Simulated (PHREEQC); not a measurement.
Solution (90 °C): 0.2 mol/kgw CuCl2 and 0.00012 mol/kgw FeCl3. Closed to the air; pH follows from the charge balance.

Model: ion-association model, phreeqc.dat, run in PHREEQC.

Q: Give the saturation index SI = log(IAP/K) of Hematite (Fe2O3), Goethite (FeOOH), before anything precipitates. Which could form?

A: Hematite +13.53; Goethite +5.64. Supersaturated: Hematite, Goethite. (pH 3.54.)

Away from 25 °C the constants follow the database's enthalpies or fits; those with neither stay at their 25 °C values.

A positive SI says that a solid can form, not how fast.
